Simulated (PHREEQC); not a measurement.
# Acid mine or pickling water

Synthetic water in mmol/kgw, 20 °C, pH 2.74, pe 11.1: Na 0.61; K 0.0621; Ca 1.69; Mg 4.84; Cl 4.9; S(6) 6.38; Cu(2) 0.0184; Ba 0.02.

Na is adjusted to close the charge balance.
Valence states are taken as typed.

Computed with PHREEQC (ion-association model, phreeqc.dat).

Each row changes one thing in this solution. No solid was allowed to form.

```csv
case,ionic strength (mol/kgw),SO4-2 (mol/kgw),Mg+2 (mol/kgw),Ca+2 (mol/kgw),HSO4- (mol/kgw),Cu+2 (mol/kgw),SI of Gypsum (CaSO4:2H2O),SI of Halite (NaCl)
as made,0.0239,0.00445,0.00374,0.00136,0.000461,1.43e-5,-1.13,-6.72
temperature from 20 to 90 °C at the same typed pH,0.0182,0.00249,0.00282,0.00139,0.00155,1.38e-5,-1.18,-7.14
Ba from 0.02 to 0.04 mmol/kgw,0.0238,0.00444,0.00374,0.00136,0.000460,1.43e-5,-1.13,-6.73
Cl from 4.9 to 9.8 mmol/kgw,0.0290,0.00449,0.00380,0.00138,0.000449,1.45e-5,-1.16,-5.88
```

Complexes and solids missing from the database can't appear. Some of these states are supersaturated (in Barite, for instance). Away from 25 °C the constants follow the database's enthalpies or fits; those with neither stay at their 25 °C values.
